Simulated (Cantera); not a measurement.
Feed: 1 mol Al2O3, 230 mol H2, 71 mol N2.

Method: chemical equilibrium by Gibbs-energy minimisation in Cantera with the NASA 1993 tables (ideal gas, pure condensed phases). Candidate condensed phases: Al, AlN, Al2O3, H2O; 35 gas species. Mutual solubility and eutectic melting of coexisting phases are not modelled. Condensed phases not in the tables: aluminium oxynitride. Kinetics and transport are ignored.

Question: What condenses at these points (T in K, P in Pa): (1875, 100000); (2100, 32000); (1975, 320000); (1900, 100000); (1925, 32)?

Answer: 
```json
[
 {"T (K)": "1875", "P in Pa": "100000", "condensed phases": "AlN + Al2O3", "Al condensed (%)": "99.9"},
 {"T (K)": "2100", "P in Pa": "32000", "condensed phases": "Al2O3", "Al condensed (%)": "96.0"},
 {"T (K)": "1975", "P in Pa": "320000", "condensed phases": "AlN + Al2O3", "Al condensed (%)": "99.8"},
 {"T (K)": "1900", "P in Pa": "100000", "condensed phases": "AlN + Al2O3", "Al condensed (%)": "99.8"},
 {"T (K)": "1925", "P in Pa": "32", "condensed phases": "Al2O3", "Al condensed (%)": "90.5"}
]
```
